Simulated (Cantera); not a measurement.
A Cantera script and its output.

```python
import numpy as np
import cantera as ct

gas = ct.Solution("gri30.yaml")
gas.TPX = 1173, 23000, {'C2H4': 1, 'O2': 1.5, 'N2': 16.5}
reactor = ct.IdealGasConstPressureReactor(gas, energy="on", clone=False)
net = ct.ReactorNet([reactor])
net.rtol, net.atol = 1e-08, 1e-16
show = ['C2H4', 'O2', 'CH3', 'HCN', 'H2O', 'H2']
times = np.geomspace(3e-06, 0.4, 16)

steps = ct.SolutionArray(gas, extra=["t"])
rows = []
print(f"{'t/s':>10s}{'T/K':>9s}{'P/Pa':>11s}" + "".join(f"{s:>11s}" for s in show))
for t in times:
    while net.time < t:
        t_next = net.step()
        steps.append(gas.state, t=t_next)
    rows.append([np.interp(t, steps.t, y) for y in (steps.T, steps.P, *steps(*show).X.T)])
    print(f"{t:10.3e}{rows[-1][0]:9.1f}{rows[-1][1]:11.4g}" + "".join(f"{x:11.3e}" for x in rows[-1][2:]))
rate = np.gradient(steps.T, steps.t)
print("integrator steps:", len(steps.t))
if steps.T.max() > steps.T[0] + 200:
    print(f"time of steepest temperature rise: {steps.t[rate.argmax()]:.4e} s")
gas.TPX = 1173, 23000, {'C2H4': 1, 'O2': 1.5, 'N2': 16.5}
gas.equilibrate("HP")
print(f"equilibrium (HP): T = {gas.T:.1f} K  " + "  ".join(f"{s} {gas[s].X[0]:.3e}" for s in show))
```

Result:

```
       t/s      T/K       P/Pa       C2H4         O2        CH3        HCN        H2O         H2
 3.000e-06   1173.0    2.3e+04  5.263e-02  7.895e-02  7.150e-15  6.604e-27  4.269e-16  5.339e-10
 6.588e-06   1173.0    2.3e+04  5.263e-02  7.895e-02  3.412e-14  3.583e-26  4.118e-15  1.173e-09
 1.447e-05   1173.0    2.3e+04  5.263e-02  7.895e-02  1.401e-13  1.928e-25  3.558e-14  2.575e-09
 3.178e-05   1173.0    2.3e+04  5.263e-02  7.895e-02  6.198e-13  1.027e-24  2.576e-13  5.656e-09
 6.979e-05   1173.0    2.3e+04  5.263e-02  7.895e-02  3.055e-12  5.606e-24  1.630e-12  1.242e-08
 1.533e-04   1173.0    2.3e+04  5.263e-02  7.895e-02  1.906e-11  3.717e-23  1.156e-11  2.730e-08
 3.366e-04   1173.0    2.3e+04  5.263e-02  7.895e-02  2.266e-10  4.594e-22  1.468e-10  6.016e-08
 7.392e-04   1173.0    2.3e+04  5.263e-02  7.895e-02  2.034e-08  4.178e-20  1.343e-08  1.545e-07
 1.623e-03   1384.5    2.3e+04  3.156e-02  5.252e-02  6.867e-04  3.919e-08  1.746e-02  1.046e-02
 3.565e-03   1888.7    2.3e+04  2.670e-06  1.242e-06  9.957e-05  7.715e-05  4.480e-02  4.826e-02
 7.830e-03   1893.5    2.3e+04  1.819e-06  5.342e-08  6.532e-05  8.028e-05  4.281e-02  5.072e-02
 1.720e-02   1894.5    2.3e+04  1.740e-06  2.428e-08  6.042e-05  8.062e-05  4.180e-02  5.193e-02
 3.776e-02   1894.0    2.3e+04  1.663e-06  2.077e-08  5.986e-05  8.113e-05  4.087e-02  5.327e-02
 8.293e-02   1892.1    2.3e+04  1.132e-06  1.895e-08  4.880e-05  8.201e-05  3.959e-02  5.537e-02
 1.821e-01   1889.3    2.3e+04  4.411e-07  1.705e-08  2.893e-05  7.937e-05  3.798e-02  5.813e-02
 4.000e-01   1886.7    2.3e+04  5.042e-08  1.544e-08  7.936e-06  6.016e-05  3.676e-02  6.031e-02
integrator steps: 1568
time of steepest temperature rise: 1.6431e-03 s
equilibrium (HP): T = 1886.0 K  C2H4 1.459e-19  O2 2.116e-08  CH3 3.702e-13  HCN 1.632e-08  H2O 3.646e-02  H2 6.089e-02
```

Cantera simulation using GRI-Mech 3.0 (53 species, 325 reactions); the numbers are that mechanism's predictions, not measurements. GRI-Mech 3.0 was tuned for natural gas; its chemistry of ethylene as a main component is partial and can be far from experiment.
